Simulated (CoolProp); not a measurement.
The fluid at 298.15 K and 0.411 MPa is throttled through a valve to 0.128 MPa with no heat exchange. The same conditions are run with several fluids, on thermodynamics alone (safety and materials aside).

Model: reference Helmholtz-energy equation of state of each fluid (CF3OCH3 (HFE-143m): Akasaka 2012; nitrous oxide: Lemmon 2006; R115: Lemmon 2016; CHF3 (R23): Penoncello 2003; CF4 (R14): Platzer 1990), in CoolProp. The equations of Platzer and Polt are older, rougher fits.

Q: Rank CF3OCH3 (HFE-143m), nitrous oxide, R115, CHF3 (R23), CF4 (R14) by temperature change (K), highest first.

A: CF4 (R14) (-1.6), nitrous oxide (-3.1), CHF3 (R23) (-3.7), R115 (-4.2), CF3OCH3 (HFE-143m) (-7.4)

```csv
fluid,final density (kg/m³)
CF3OCH3 (HFE-143m),5.49
nitrous oxide,2.31
R115,8.29
CHF3 (R23),3.70
CF4 (R14),4.59
```
